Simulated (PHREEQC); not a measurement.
Part of a PHREEQC output (ion-association model, wateq4f.dat) (species under 1e-09 mol/kgw left out):

```
Initial solution 1.

-----------------------------Solution composition------------------------------

	Elements           Molality       Moles

	B                 5.400e-03   5.400e-03
	Br                2.000e-04   2.000e-04
	Cu(2)             2.700e-03   2.700e-03
	F                 7.560e-02   7.560e-02
	Na                2.720e-02   2.720e-02

----------------------------Description of solution----------------------------

                                       pH  =   3.154      Charge balance
                                       pe  =   4.000
                        Activity of water  =   0.999
                 Ionic strength (mol/kgw)  =   3.480e-02
                       Mass of water (kg)  =   1.000e+00
                 Total alkalinity (eq/kg)  =  -4.320e-02
                       Temperature (°C)  =  25.00
                  Electrical balance (eq)  =   1.012e-13
 Percent error, 100*(Cat-|An|)/(Cat+|An|)  =   0.00
                               Iterations  =   9
                                  Total H  = 1.110396e+02
                                  Total O  = 5.550632e+01

----------------------------Distribution of species----------------------------

                                               Log       Log       Log    mole V
   Species          Molality    Activity  Molality  Activity     Gamma  cm³/mol

   H+              8.079e-04   7.015e-04    -3.093    -3.154    -0.061      0.00
   H2O             5.551e+01   9.985e-01     1.744    -0.001     0.000     18.07
B             5.400e-03
   BF4-            5.305e-03   4.387e-03    -2.275    -2.358    -0.083     (0)
   BF3OH-          8.907e-05   7.366e-05    -4.050    -4.133    -0.083     (0)
   BF2(OH)2-       5.556e-06   4.594e-06    -5.255    -5.338    -0.083     (0)
   H3BO3           3.511e-07   3.539e-07    -6.455    -6.451     0.003     (0)
   BF(OH)3-        3.546e-09   2.933e-09    -8.450    -8.533    -0.083     (0)
Br            2.000e-04
   Br-             2.000e-04   1.683e-04    -3.699    -3.774    -0.075     (0)
Cu(2)         2.700e-03
   Cu+2            2.183e-03   1.150e-03    -2.661    -2.939    -0.278     (0)
   CuF+            5.175e-04   4.355e-04    -3.286    -3.361    -0.075     (0)
   CuOH+           1.952e-08   1.637e-08    -7.710    -7.786    -0.076     (0)
F             7.560e-02
   F-              2.493e-02   2.081e-02    -1.603    -1.682    -0.078     (0)
   HF              2.172e-02   2.190e-02    -1.663    -1.660     0.003     (0)
   BF4-            5.305e-03   4.387e-03    -2.275    -2.358    -0.083     (0)
   HF2-            2.094e-03   1.748e-03    -2.679    -2.757    -0.078     (0)
   H2F2            1.239e-03   1.249e-03    -2.907    -2.903     0.003     (0)
   CuF+            5.175e-04   4.355e-04    -3.286    -3.361    -0.075     (0)
   NaF             2.699e-04   2.721e-04    -3.569    -3.565     0.003     (0)
   BF3OH-          8.907e-05   7.366e-05    -4.050    -4.133    -0.083     (0)
   BF2(OH)2-       5.556e-06   4.594e-06    -5.255    -5.338    -0.083     (0)
   BF(OH)3-        3.546e-09   2.933e-09    -8.450    -8.533    -0.083     (0)
Na            2.720e-02
   Na+             2.693e-02   2.272e-02    -1.570    -1.644    -0.074     (0)
   NaF             2.699e-04   2.721e-04    -3.569    -3.565     0.003     (0)

------------------------------Saturation indices-------------------------------

  Phase               SI** log IAP   log K(298 K,   1 atm)

  Cu(OH)2          -5.27      3.37    8.64  Cu(OH)2
  CuF2             -5.68     -6.30   -0.62  CuF2
  CuF2:2H2O        -1.75     -6.30   -4.55  CuF2:2H2O
  H2(g)           -14.31    -17.46   -3.15  H2
  H2O(g)           -1.51     -0.00    1.51  H2O
  O2(g)           -54.57    -57.47   -2.89  O2
  Tenorite         -4.25      3.37    7.62  CuO

**For a gas, SI = log10(fugacity). Fugacity = pressure * phi / 1 atm.
  For ideal gases, phi = 1.
```

Q: What share of the F does its main species hold, and what mean charge does dissolved F carry?

A: F- holds 33 % of the F; over all its species the charge per F is -0.42.

This is a speciation only: nothing precipitates in the calculation. Real BF4- forms and hydrolyses slowly; the run takes it at equilibrium. Rows of some solids may be left out of the saturation table. The pe isn't typed and stays at its default of 4, so the indices of metals, sulfur and redox gases mean little.
